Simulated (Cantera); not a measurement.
Cantera with NASA thermochemical tables; ideal gases at 1 bar, condensed phases pure. Values are per mole of reaction as written; species without (g) are pure solids or liquids, kept so even where they would boil at 1 bar.

Task: Between 300 and 2450 K, where is each reaction favourable under standard conditions?
- Nb2O5 + 2 H(g) ⇌ H2O(g) + 2 NbO2
- 4 NbO2(g) + O2(g) ⇌ 2 Nb2O5

Result: 
- Nb2O5 + 2 H(g) ⇌ H2O(g) + 2 NbO2: ΔG° is -347 kJ at 300 K and -136 kJ at 2450 K; it stays negative (K > 1). ΔH° is -336 kJ and ΔS° -82 J/K at 2450 K.
- 4 NbO2(g) + O2(g) ⇌ 2 Nb2O5: ΔG° is -2692 kJ at 300 K and -832 kJ at 2450 K; it stays negative (K > 1). ΔH° is -2514 kJ and ΔS° -686 J/K at 2450 K.
